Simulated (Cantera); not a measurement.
Cantera run:

```python
import numpy as np
import cantera as ct

gas_names = """
    N2 Hg N2O
""".split()
cond_names = """
    HgO(s)
""".split()


# ... load() reads the species with a 1 bar reference pressure and builds the phases ...
species = {s.name: s for s in load("nasa_gas.yaml", gas_names) + load("nasa_condensed.yaml", cond_names)}
# Each term lists the table entries of one substance; the one whose range holds T is used.
reactions = {
    'N2(g) + HgO = Hg(g) + N2O(g)':
        [(-1, ['N2']), (-1, ['HgO(s)']), (1, ['Hg']), (1, ['N2O'])],
}


def pick(names, T):
    return next(species[n] for n in names if species[n].thermo.min_temp <= T <= species[n].thermo.max_temp)


results = []
for label, terms in reactions.items():
    print(label)
    print("     T/K   dH/kJ  dS/(J/K)   dG/kJ   log10 K")
    for T in [373, 423, 473, 523, 573, 623]:
        used = [(nu, pick(names, T)) for nu, names in terms]
        dH = sum(nu * s.thermo.h(T) for nu, s in used) / 1e6
        dS = sum(nu * s.thermo.s(T) for nu, s in used) / 1e3
        dG = dH - T * dS / 1e3
        logK = -dG * 1e6 / (ct.gas_constant * T * np.log(10))
        results.append((label, T, dH, dS, dG, logK, [s.name for _, s in used]))
        print(f"{T:8g} {dH:8.1f} {dS:8.1f} {dG:8.1f} {logK:8.2f}")
```

It prints:

```
N2(g) + HgO = Hg(g) + N2O(g)
     T/K   dH/kJ  dS/(J/K)   dG/kJ   log10 K
     373    232.7    130.0    184.2   -25.80
     423    232.0    128.2    177.8   -21.95
     473    231.3    126.6    171.4   -18.93
     523    230.6    125.2    165.1   -16.49
     573    229.8    123.8    158.9   -14.48
     623    229.1    122.6    152.7   -12.81
```

Source: NASA polynomial tables (part measured, part estimated), evaluated in Cantera. Condensed species are held in their standard states even where they would react or evaporate.
